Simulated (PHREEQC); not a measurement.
PHREEQC input (ion-association model, wateq4f.dat):

```
SOLUTION 1
  temp 45
  units mol/kgw
  pH 7 charge
  Li 0.001
  Cl 0.102
  Sr 0.051
  N(5) 0.032
  Ba 0.016
  Br 0.0005
END
```

Output (species under 1e-12 mol/kgw left out):

```
Initial solution 1.

-----------------------------Solution composition------------------------------

	Elements           Molality       Moles

	Ba                1.600e-02   1.600e-02
	Br                5.000e-04   5.000e-04
	Cl                1.020e-01   1.020e-01
	Li                1.000e-03   1.000e-03
	N(5)              3.200e-02   3.200e-02
	Sr                5.100e-02   5.100e-02

----------------------------Description of solution----------------------------

                                       pH  =   9.940      Charge balance
                                       pe  =   4.000
                        Activity of water  =   0.997
                 Ionic strength (mol/kgw)  =   2.020e-01
                       Mass of water (kg)  =   1.000e+00
                 Total alkalinity (eq/kg)  =   5.000e-04
                       Temperature (°C)  =  45.00
                  Electrical balance (eq)  =  -6.744e-10
 Percent error, 100*(Cat-|An|)/(Cat+|An|)  =  -0.00
                               Iterations  =   5
                                  Total H  = 1.110129e+02
                                  Total O  = 5.560272e+01

----------------------------Distribution of species----------------------------

                                               Log       Log       Log    mole V
   Species          Molality    Activity  Molality  Activity     Gamma  cm³/mol

   OH-             4.885e-04   3.409e-04    -3.311    -3.467    -0.156     (0)
   H+              1.451e-10   1.148e-10    -9.838    -9.940    -0.102      0.00
   H2O             5.551e+01   9.965e-01     1.744    -0.002     0.000     18.19
Ba            1.600e-02
   Ba+2            1.600e-02   4.561e-03    -1.796    -2.341    -0.545     (0)
   BaOH+           1.835e-06   1.341e-06    -5.736    -5.873    -0.136     (0)
Br            5.000e-04
   Br-             5.000e-04   3.689e-04    -3.301    -3.433    -0.132     (0)
Cl            1.020e-01
   Cl-             1.020e-01   7.167e-02    -0.991    -1.145    -0.153     (0)
Li            1.000e-03
   Li+             1.000e-03   7.490e-04    -3.000    -3.126    -0.126     (0)
N(5)          3.200e-02
   NO3-            3.200e-02   2.192e-02    -1.495    -1.659    -0.164     (0)
Sr            5.100e-02
   Sr+2            5.099e-02   1.580e-02    -1.293    -1.801    -0.509     (0)
   SrOH+           9.624e-06   7.033e-06    -5.017    -5.153    -0.136     (0)

------------------------------Saturation indices-------------------------------

  Phase               SI** log IAP   log K(318 K,   1 atm)

  H2(g)           -27.88    -31.11   -3.23  H2
  H2O(g)           -1.03     -0.00    1.03  H2O
  O2(g)           -21.10    -24.11   -3.01  O2

**For a gas, SI = log10(fugacity). Fugacity = pressure * phi / 1 atm.
  For ideal gases, phi = 1.
```

Precipitation was switched off in this run. Species that the database lacks are ignored. Away from 25 °C the constants follow the database's enthalpies or fits; those with neither stay at their 25 °C values. Rows of some solids may be left out of the saturation table. The pe isn't typed and stays at its default of 4, so the indices of metals, sulfur and redox gases mean little. Solids whose constants lack an enthalpy keep their 25 °C log K in the table.
